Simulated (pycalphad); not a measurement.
An equivalent pycalphad script:

```python
from pycalphad import Database, equilibrium, calculate, variables as v
import numpy as np
db = Database('COST507.tdb')
comps = ['TI', 'FE', 'SI', 'VA']
phases = ['BCC_B2', 'DIAMOND_A4', 'FCC_A1', 'FE2SI', 'FE5SI3', 'FESI', 'FESI2_H', 'FESI2_L', 'FETI', 'HCP_A3', 'LAVES_C14', 'LIQUID', 'SI2TI', 'SI3TI5', 'SI4TI5', 'SITI', 'SITI3']
eq = equilibrium(db, comps, phases, {v.X('FE'): 0.0329, v.X('SI'): 0.0045, v.T: np.arange(2250, 499, -50), v.P: 101325, v.N: 1}, output=['HM', 'SM'])
```

CALPHAD calculation (pycalphad, COST 507 light-alloy database (1999)), 1 atm. The data set is of 1999 and partly superseded. The system is extrapolated from its subsystems; higher-order compounds may be missing. Amounts are mole fractions of atoms. Diffusion is slow at the low end, where real alloys seldom reach equilibrium.

Results at three of the temperatures:

```
T = 1900.00 K, P = 101325 Pa, N = 1 mol of atoms
G = -121138 J/mol, H = 65739 J/mol, S = 98.36 J/(mol K)  (SER reference)
chemical potentials (J/mol): Ti -116925, Fe -214746, Si -338122
phase             fraction      x(Ti)      x(Fe)      x(Si)
LIQUID              1.0000     0.9626     0.0329     0.0045
```

```
T = 1550.00 K, P = 101325 Pa, N = 1 mol of atoms
G = -89988 J/mol, H = 40097 J/mol, S = 83.93 J/(mol K)  (SER reference)
chemical potentials (J/mol): Ti -86829, Fe -156848, Si -276859
phase             fraction      x(Ti)      x(Fe)      x(Si)
BCC_A2              1.0000     0.9626     0.0329     0.0045
```

```
T = 1250.00 K, P = 101325 Pa, N = 1 mol of atoms
G = -65793 J/mol, H = 30742 J/mol, S = 77.23 J/(mol K)  (SER reference)
chemical potentials (J/mol): Ti -62850, Fe -126537, Si -251095
phase             fraction      x(Ti)      x(Fe)      x(Si)
BCC_A2              1.0000     0.9626     0.0329     0.0045
```

Changes of the phase set, refined by bisection:

```tsv
T (K)	phases above	phases below
1875.3	liquid	bcc + liquid
1732.8	bcc + liquid	bcc
1067.3	bcc	bcc + hcp
891.3	bcc + hcp	bcc + hcp + SITI3
847.7	bcc + hcp + SITI3	FETI + hcp + SITI3
```

Database names, with the compositions (at.%) that they take in these runs: SITI3: Ti 75 Si 25; FETI: Ti 50 Fe 50. BCC_A2 is bcc.
